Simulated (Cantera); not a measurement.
A perfectly stirred reactor is fed with 5.69 % C2H4, 19.8 % O2, 74.5 % N2, at 0.530 bar; it is adiabatic with a 625 K inlet, and is followed from long to short residence time, starting on the burning branch (τ in s: 0.49, 0.18, 0.065, 0.024, 0.0087, 0.0032, 0.0012, 0.00042, 0.00015, 5.6e-05, 2e-05).

Computed with Cantera and GRI-Mech 3.0 (53 species, 325 reactions). GRI-Mech 3.0 was tuned for natural gas; its chemistry of ethylene as a main component is partial and can be far from experiment.

x: mole fraction; the columns are a selection and need not sum to one.

| τ (s) | T (K) | x C2H4 | x O2 | x OH | x CH2CO | x CH3 | x H |
|---|---|---|---|---|---|---|---|
| 0.49 | 2382 | 2.09e-7 | 0.0308 | 0.00747 | 6.29e-8 | 3.40e-8 | 0.00111 |
| 0.18 | 2378 | 5.50e-7 | 0.0315 | 0.00765 | 1.72e-7 | 9.00e-8 | 0.00119 |
| 0.065 | 2365 | 1.41e-6 | 0.0327 | 0.00805 | 4.80e-7 | 2.33e-7 | 0.00140 |
| 0.024 | 2333 | 3.31e-6 | 0.0348 | 0.00883 | 1.31e-6 | 5.50e-7 | 0.00195 |
| 0.0087 | 2268 | 7.23e-6 | 0.0376 | 0.00997 | 3.50e-6 | 1.22e-6 | 0.00327 |
| 0.0032 | 2180 | 1.54e-5 | 0.0408 | 0.0110 | 8.44e-6 | 2.63e-6 | 0.00562 |
| 0.0012 | 2085 | ___ | 0.0437 | 0.0114 | ___ | ___ | ___ |
| 0.00042 | 1988 | ___ | 0.0471 | 0.0112 | ___ | ___ | ___ |
| 0.00015 | 1900 | 0.000261 | 0.0525 | 0.0103 | 0.000120 | 4.01e-5 | 0.0139 |
| 5.6e-5 | 1790 | 0.00105 | 0.0657 | 0.00796 | 0.000400 | 0.000142 | 0.0115 |
| 2.0e-5 | 625 | 0.0569 | 0.198 | <1e-12 | <1e-12 | <1e-12 | <1e-12 |

Question: What belongs in the gaps?

Answer: 
- 0.0012, x C2H4: 3.41e-5
- 0.0012, x CH2CO: 1.89e-5
- 0.0012, x CH3: 5.78e-6
- 0.0012, x H: 0.00880
- 0.00042, x C2H4: 8.85e-5
- 0.00042, x CH2CO: 4.55e-5
- 0.00042, x CH3: 1.44e-5
- 0.00042, x H: 0.0123
